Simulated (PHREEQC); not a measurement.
PHREEQC input (Pitzer model, pitzer.dat):

```
SOLUTION 1
  temp 25
  units mol/kgw
  pH 7 charge
  Cl 7.721
  Mg 3
  Mn 0.8
  Li 0.121
END
```

Output:

```
Initial solution 1.

-----------------------------Solution composition------------------------------

	Elements           Molality       Moles

	Cl                7.721e+00   7.721e+00
	Li                1.210e-01   1.210e-01
	Mg                3.000e+00   3.000e+00
	Mn                8.000e-01   8.000e-01

----------------------------Description of solution----------------------------

                                       pH  =   4.046      Charge balance
                                       pe  =   4.000
    Specific Conductance (µS/cm,  25°C)  = 135548
                        Density (g/cm³)  =   1.25770
                               Volume (L)  =   1.10634
                        Activity of water  =   0.619
                 Ionic strength (mol/kgw)  =   1.152e+01
                       Mass of water (kg)  =   1.000e+00
                 Total alkalinity (eq/kg)  =   5.747e-14
                       Temperature (°C)  =  25.00
                  Electrical balance (eq)  =  -2.121e-12
 Percent error, 100*(Cat-|An|)/(Cat+|An|)  =  -0.00
                               Iterations  =  17
                         Gamma iterations  =   6
                      Osmotic coefficient  =   2.28424
                         Density of water  =   0.99704
                                  Total H  = 1.110124e+02
                                  Total O  = 5.550622e+01

----------------------------Distribution of species----------------------------

                                                    MacInnes  MacInnes
                                MacInnes       Log       Log       Log    mole V
   Species          Molality    Activity  Molality  Activity     Gamma  cm³/mol

   H+              2.683e-06   8.992e-05    -5.571    -4.046     1.525      0.00
   OH-             4.883e-09   6.972e-11    -8.311   -10.157    -1.845     11.62
   H2O             5.551e+01   6.194e-01     1.744    -0.208     0.000     18.07
Cl            7.721e+00
   Cl-             7.721e+00   5.952e+00     0.888     0.775    -0.113     20.75
Li            1.210e-01
   Li+             1.210e-01   2.216e+00    -0.917     0.346     1.263      0.18
Mg            3.000e+00
   Mg+2            3.000e+00   3.693e+02     0.477     2.567     2.090    -15.42
   MgOH+           2.678e-06   3.949e-06    -5.572    -5.404     0.169     (0)
Mn            8.000e-01
   Mn+2            8.000e-01   2.045e+01    -0.097     1.311     1.408    -13.22

------------------------------Saturation indices-------------------------------

  Phase               SI** log IAP   log K(298 K,   1 atm)

  Bischofite       -1.72      2.87    4.59  MgCl2:6H2O
  Brucite          -6.87    -17.75  -10.88  Mg(OH)2
  H2O(g)           -1.71     -0.21    1.50  H2O
  MgCl2_2H2O      -10.86      3.70   14.56  MgCl2:2H2O
  MgCl2_4H2O       -3.69      3.28    6.98  MgCl2:4H2O

**For a gas, SI = log10(fugacity). Fugacity = pressure * phi / 1 atm.
  For ideal gases, phi = 1.
```

This is a speciation only: nothing precipitates in the calculation. Species that the database lacks are ignored. In brines, pH and single-ion activities rest on the MacInnes convention. Rows of some solids may be left out of the saturation table. The pe isn't typed and stays at its default of 4, so the indices of metals, sulfur and redox gases mean little.
